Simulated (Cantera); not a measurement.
Cantera with NASA thermochemical tables; ideal gases at 1 bar, condensed phases pure. Values are per mole of reaction as written; species without (g) are pure solids or liquids, kept so even where they would boil at 1 bar.

CsOH ⇌ OH(g) + Cs

| T (K) | ΔH° (kJ) | ΔS° (J/K) | ΔG° (kJ) | log10 K | condensed phases |
|---|---|---|---|---|---|
| 300 | 456.1 | 170.2 | 405.0 | -70.52 | CsOH(s), Cs(s) |
| 700 | 439.0 | 139.7 | 341.2 | -25.46 | CsOH(l), Cs(l) |
| 750 | ___ | ___ | ___ | ___ | CsOH(l), Cs(l) |
| 800 | 436.7 | 136.7 | 327.4 | -21.37 | CsOH(l), Cs(l) |
| 850 | 435.6 | 135.3 | 320.6 | -19.70 | CsOH(l), Cs(l) |
| 900 | 434.5 | 134.1 | 313.8 | -18.21 | CsOH(l), Cs(l) |
| 950 | 433.4 | 132.9 | 307.1 | -16.89 | CsOH(l), Cs(l) |
| 1000 | 432.3 | 131.8 | 300.5 | -15.70 | CsOH(l), Cs(l) |
| 1050 | ___ | ___ | ___ | ___ | CsOH(l), Cs(l) |
| 1100 | 430.3 | 129.9 | 287.4 | -13.65 | CsOH(l), Cs(l) |

Task: Complete the blanks.

Result: 
- 750, ΔH° (kJ): 437.8
- 750, ΔS° (J/K): 138.2
- 750, ΔG° (kJ): 334.2
- 750, log10 K: -23.28
- 1050, ΔH° (kJ): 431.3
- 1050, ΔS° (J/K): 130.8
- 1050, ΔG° (kJ): 294.0
- 1050, log10 K: -14.62
